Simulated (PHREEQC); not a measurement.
Predominance of Ca at 10 °C: total Ca 8e-06 mol/kgw, in an inert sodium salt; pH is set by adding NaOH or an inert acid, and the ionic strength runs from 0.0011 to 0.32 mol/kgw over the map. No CO2 enters from the air. The second axis is log10 of total P in mol/kgw; Ca is present as Ca, under 0.21 atm of O2. The run lets Portlandite, Hydroxyapatite precipitate or redissolve, and no other solid.  Each point names the form that holds most of the Ca.

The numbers come from PHREEQC with the ion-association model, wateq4f.dat.

```
log total P | pH from 1 to 9 in steps of 0.67
  -1.2 | AAAAAAAAABBBD
 -1.53 | AAAAAAAAAABBD
 -1.87 | AAAAAAAAAAABD
  -2.2 | AAAAAAAAAAAAC
 -2.53 | AAAAAAAAAAAAC
 -2.87 | AAAAAAAAAAAAC
  -3.2 | AAAAAAAAAAAAC
 -3.53 | AAAAAAAAAAAAA
 -3.87 | AAAAAAAAAAAAA
  -4.2 | AAAAAAAAAAAAA
 -4.53 | AAAAAAAAAAAAA
 -4.87 | AAAAAAAAAAAAA
  -5.2 | AAAAAAAAAAAAA
```

Key: A = Ca+2, B = CaHPO4 (aq), C = Hydroxyapatite (solid), D = CaPO4-.

Phases and species missing from the database can't appear, and slow reactions may keep a real system off this map. H3PO4, which wateq4f.dat lacks, is added to it with the constant of phreeqc.dat. Away from 25 °C the constants follow the database's enthalpies or fits; those with neither stay at their 25 °C values.
